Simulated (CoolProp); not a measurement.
R1234ze(E) at 298.15 K and 0.121 MPa is throttled through a valve to 0.0459 MPa with no heat exchange. Each further row changes one setting.

Model: reference Helmholtz-energy equation of state, Thol 2016, in CoolProp.

| case | temperature change (K) | final density (kg/m³) |
|---|---|---|
| as stated | -1.5 | 2.15 |
| outlet pressure 0.0138 MPa | -2.2 | 0.642 |
| outlet pressure 0.0597 MPa | -1.2 | 2.80 |
